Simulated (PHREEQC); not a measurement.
PHREEQC input (Pitzer model, pitzer.dat):

```
SOLUTION 1
  temp 45
  units mol/kgw
  pH 7 charge
  Cl 4.3
  K 4.3
  S(6) 0.84
  Na 1.68
  Si 0.0003
END
```

Output:

```
Initial solution 1.

-----------------------------Solution composition------------------------------

	Elements           Molality       Moles

	Cl                4.300e+00   4.300e+00
	K                 4.300e+00   4.300e+00
	Na                1.680e+00   1.680e+00
	S(6)              8.400e-01   8.400e-01
	Si                3.000e-04   3.000e-04

----------------------------Description of solution----------------------------

                                       pH  =   6.718      Charge balance
                                       pe  =   4.000
    Specific Conductance (µS/cm,  45°C)  = 332183
                        Density (g/cm³)  =   1.22286
                               Volume (L)  =   1.17750
                        Activity of water  =   0.820
                 Ionic strength (mol/kgw)  =   6.820e+00
                       Mass of water (kg)  =   1.000e+00
                 Total alkalinity (eq/kg)  =  -4.909e-16
                       Temperature (°C)  =  45.00
                  Electrical balance (eq)  =   4.077e-13
 Percent error, 100*(Cat-|An|)/(Cat+|An|)  =   0.00
                               Iterations  =  15
                         Gamma iterations  =   6
                      Osmotic coefficient  =   0.99015
                         Density of water  =   0.99021
                                  Total H  = 1.110136e+02
                                  Total O  = 5.886742e+01

----------------------------Distribution of species----------------------------

                                                    MacInnes  MacInnes
                                MacInnes       Log       Log       Log    mole V
   Species          Molality    Activity  Molality  Activity     Gamma  cm³/mol

   OH-             2.588e-07   1.728e-07    -6.587    -6.763    -0.175      6.60
   H+              5.555e-08   1.915e-07    -7.255    -6.718     0.537      0.00
   H2O             5.551e+01   8.201e-01     1.744    -0.086     0.000     18.19
Cl            4.300e+00
   Cl-             4.300e+00   2.792e+00     0.633     0.446    -0.188     20.48
K             4.300e+00
   K+              4.300e+00   2.432e+00     0.633     0.386    -0.247     12.44
Na            1.680e+00
   Na+             1.680e+00   1.193e+00     0.225     0.077    -0.149      1.66
S(6)          8.400e-01
   SO4-2           8.400e-01   1.451e-02    -0.076    -1.838    -1.763     27.66
   HSO4-           1.960e-06   4.701e-07    -5.708    -6.328    -0.620     43.18
Si            3.000e-04
   H4SiO4          2.982e-04   2.969e-04    -3.525    -3.527    -0.002     50.76
   H3SiO4-         1.757e-06   4.222e-07    -5.755    -6.374    -0.619     31.07
   H2SiO4-2        1.546e-10   4.770e-13    -9.811   -12.321    -2.511     (0)

------------------------------Saturation indices-------------------------------

  Phase               SI** log IAP   log K(318 K,   1 atm)

  Arcanite          0.60     -1.07   -1.67  K2SO4
  Chalcedony       -0.02     -3.36   -3.33  SiO2
  Glaserite         1.09     -2.44   -3.53  NaK3(SO4)2
  H2O(g)           -1.11     -0.09    1.03  H2O
  Halite           -1.09      0.52    1.61  NaCl
  Mirabilite       -2.04     -2.55   -0.51  Na2SO4:10H2O
  Misenite        -39.28    -50.09  -10.81  K8H6(SO4)7
  Quartz            0.35     -3.36   -3.70  SiO2
  SiO2(a)          -0.85     -3.36   -2.50  SiO2
  Sylvite          -0.25      0.83    1.08  KCl
  Thenardite       -1.29     -1.68   -0.40  Na2SO4

**For a gas, SI = log10(fugacity). Fugacity = pressure * phi / 1 atm.
  For ideal gases, phi = 1.
```

Precipitation was switched off in this run. Examples of supersaturated solids here: Arcanite, Glaserite. Others may be too. Species that the database lacks are ignored. In brines, pH and single-ion activities rest on the MacInnes convention. At this temperature some constants are extrapolated from 25 °C, and those without enthalpy data are left unchanged. Rows of some solids may be left out of the saturation table. The pe isn't typed and stays at its default of 4, so the indices of metals, sulfur and redox gases mean little. Solids whose constants lack an enthalpy keep their 25 °C log K in the table.
